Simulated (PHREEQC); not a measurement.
PHREEQC input (ion-association model, wateq4f.dat):

```
SOLUTION 1
  temp 25
  units mol/kgw
  pH 7 charge
  F 0.0338
  Si 0.0028
  B 0.00074
  S(6) 0.43
END
```

Output:

```
Initial solution 1.

-----------------------------Solution composition------------------------------

	Elements           Molality       Moles

	B                 7.400e-04   7.400e-04
	F                 3.380e-02   3.380e-02
	S(6)              4.300e-01   4.300e-01
	Si                2.800e-03   2.800e-03

----------------------------Description of solution----------------------------

                                       pH  =   0.442      Charge balance
                                       pe  =   4.000
                        Activity of water  =   0.984
                 Ionic strength (mol/kgw)  =   5.122e-01
                       Mass of water (kg)  =   1.000e+00
                 Total alkalinity (eq/kg)  =  -8.938e-01
                       Temperature (°C)  =  25.00
                  Electrical balance (eq)  =   7.633e-17
 Percent error, 100*(Cat-|An|)/(Cat+|An|)  =   0.00
                               Iterations  =  12
                                  Total H  = 1.118935e+02
                                  Total O  = 5.722658e+01

----------------------------Distribution of species----------------------------

                                               Log       Log       Log    mole V
   Species          Molality    Activity  Molality  Activity     Gamma  cm³/mol

   H+              4.729e-01   3.611e-01    -0.325    -0.442    -0.117      0.00
   OH-             4.328e-14   2.729e-14   -13.364   -13.564    -0.200     (0)
   H2O             5.551e+01   9.844e-01     1.744    -0.007     0.000     18.07
B             7.400e-04
   BF4-            6.620e-04   3.899e-04    -3.179    -3.409    -0.230     (0)
   H3BO3           6.067e-05   6.826e-05    -4.217    -4.166     0.051     (0)
   BF3OH-          1.587e-05   9.347e-06    -4.799    -5.029    -0.230     (0)
   BF2(OH)2-       1.413e-06   8.325e-07    -5.850    -6.080    -0.230     (0)
   BF(OH)3-        1.288e-09   7.587e-10    -8.890    -9.120    -0.230     (0)
   H2BO3-          1.847e-13   1.088e-13   -12.733   -12.963    -0.230     (0)
F             3.380e-02
   HF              1.344e-02   1.512e-02    -1.872    -1.821     0.051     (0)
   SiF6-2          2.760e-03   5.884e-04    -2.559    -3.230    -0.671     (0)
   BF4-            6.620e-04   3.899e-04    -3.179    -3.409    -0.230     (0)
   H2F2            5.293e-04   5.955e-04    -3.276    -3.225     0.051     (0)
   F-              4.427e-05   2.792e-05    -4.354    -4.554    -0.200     (0)
   BF3OH-          1.587e-05   9.347e-06    -4.799    -5.029    -0.230     (0)
   HF2-            2.568e-06   1.619e-06    -5.590    -5.791    -0.200     (0)
   BF2(OH)2-       1.413e-06   8.325e-07    -5.850    -6.080    -0.230     (0)
   BF(OH)3-        1.288e-09   7.587e-10    -8.890    -9.120    -0.230     (0)
H(0)          1.641e-12
   H2              8.203e-13   9.229e-13   -12.086   -12.035     0.051     (0)
O(0)          0.000e+00
   O2              0.000e+00   0.000e+00   -68.375   -68.324     0.051     (0)
S(6)          4.300e-01
   HSO4-           3.934e-01   2.615e-01    -0.405    -0.583    -0.177     (0)
   SO4-2           3.662e-02   7.449e-03    -1.436    -2.128    -0.692     (0)
Si            2.800e-03
   SiF6-2          2.760e-03   5.884e-04    -2.559    -3.230    -0.671     (0)
   H4SiO4          4.032e-05   4.537e-05    -4.394    -4.343     0.051     (0)
   H3SiO4-         2.857e-14   1.853e-14   -13.544   -13.732    -0.188     (0)
   H2SiO4-2        1.535e-26   3.490e-27   -25.814   -26.457    -0.643     (0)

------------------------------Saturation indices-------------------------------

  Phase               SI** log IAP   log K(298 K,   1 atm)

  Chalcedony       -0.78     -4.33   -3.55  SiO2
  Cristobalite     -0.74     -4.33   -3.59  SiO2
  H2(g)            -8.88    -12.03   -3.15  H2
  H2O(g)           -1.52     -0.01    1.51  H2O
  O2(g)           -65.43    -68.32   -2.89  O2
  Quartz           -0.35     -4.33   -3.98  SiO2
  Silicagel        -1.31     -4.33   -3.02  SiO2
  SiO2(a)          -1.62     -4.33   -2.71  SiO2

**For a gas, SI = log10(fugacity). Fugacity = pressure * phi / 1 atm.
  For ideal gases, phi = 1.
```

No solid was allowed to form. Complexes and solids missing from the database can't appear. SiF6-2 is the database's only silicon fluoride. Real BF4- forms and hydrolyses slowly; the run takes it at equilibrium. Rows of some solids may be left out of the saturation table. The pe isn't typed and stays at its default of 4, so the indices of metals, sulfur and redox gases mean little.
